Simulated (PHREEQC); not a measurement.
Part of a PHREEQC output (ion-association model, phreeqc.dat) (species under 1e-09 mol/kgw left out):

```
Initial solution 1.

-----------------------------Solution composition------------------------------

	Elements           Molality       Moles

	C(4)              3.900e-05   3.900e-05
	Cl                6.800e-02   6.800e-02
	Mg                6.100e-02   6.100e-02
	Na                7.800e-05   7.800e-05
	S(6)              2.700e-02   2.700e-02

----------------------------Description of solution----------------------------

                                       pH  =   8.719      Charge balance
                                       pe  =   4.000
    Specific Conductance (µS/cm,  20°C)  = 7796
                        Density (g/cm³)  =   1.00414
                               Volume (L)  =   1.00234
                        Activity of water  =   0.998
                 Ionic strength (mol/kgw)  =   1.532e-01
                       Mass of water (kg)  =   1.000e+00
                 Total alkalinity (eq/kg)  =   7.800e-05
                       Total CO2 (mol/kg)  =   3.900e-05
                       Temperature (°C)  =  20.00
                  Electrical balance (eq)  =   1.393e-12
 Percent error, 100*(Cat-|An|)/(Cat+|An|)  =   0.00
                               Iterations  =   6
                                  Total H  = 1.110125e+02
                                  Total O  = 5.561436e+01

----------------------------Distribution of species----------------------------

                                               Log       Log       Log    mole V
   Species          Molality    Activity  Molality  Activity     Gamma  cm³/mol

   OH-             4.901e-06   3.578e-06    -5.310    -5.446    -0.137     -3.84
   H+              2.358e-09   1.908e-09    -8.627    -8.719    -0.092      0.00
   H2O             5.551e+01   9.976e-01     1.744    -0.001     0.000     18.05
C(4)          3.900e-05
   HCO3-           2.592e-05   1.980e-05    -4.586    -4.703    -0.117     24.97
   MgCO3           6.421e-06   6.652e-06    -5.192    -5.177     0.015    -17.08
   MgHCO3+         5.289e-06   3.913e-06    -5.277    -5.407    -0.131      5.53
   CO3-2           1.283e-06   4.369e-07    -5.892    -6.360    -0.468     -4.33
   CO2             8.809e-08   9.125e-08    -7.055    -7.040     0.015     34.19
Cl            6.800e-02
   Cl-             6.800e-02   5.012e-02    -1.167    -1.300    -0.132     18.23
Mg            6.100e-02
   Mg+2            4.676e-02   1.723e-02    -1.330    -1.764    -0.434    -20.85
   MgSO4           1.421e-02   1.472e-02    -1.848    -1.832     0.015      5.63
   MgOH+           2.649e-05   2.066e-05    -4.577    -4.685    -0.108     (0)
   MgCO3           6.421e-06   6.652e-06    -5.192    -5.177     0.015    -17.08
   MgHCO3+         5.289e-06   3.913e-06    -5.277    -5.407    -0.131      5.53
Na            7.800e-05
   Na+             7.646e-05   5.835e-05    -4.117    -4.234    -0.117     -1.27
   NaSO4-          1.540e-06   1.176e-06    -5.813    -5.930    -0.117     17.10
S(6)          2.700e-02
   MgSO4           1.421e-02   1.472e-02    -1.848    -1.832     0.015      5.63
   SO4-2           1.279e-02   4.154e-03    -1.893    -2.382    -0.489     15.09
   NaSO4-          1.540e-06   1.176e-06    -5.813    -5.930    -0.117     17.10

------------------------------Saturation indices-------------------------------

  Phase               SI** log IAP   log K(293 K,   1 atm)

  CO2(g)           -5.63     -7.04   -1.41  CO2
  H2(g)           -25.48    -28.57   -3.09  H2
  H2O(g)           -1.63     -0.00    1.63  H2O
  Halite           -7.10     -5.53    1.57  NaCl
  O2(g)           -34.04    -36.89   -2.85  O2

**For a gas, SI = log10(fugacity). Fugacity = pressure * phi / 1 atm.
  For ideal gases, phi = 1.
```

What share of the C does its main species hold, and what mean charge does dissolved C carry?

HCO3- holds 66 % of the C; over all its species the charge per C is -0.59.

Precipitation was switched off in this run. Rows of some solids may be left out of the saturation table. The pe isn't typed and stays at its default of 4, so the indices of metals, sulfur and redox gases mean little.
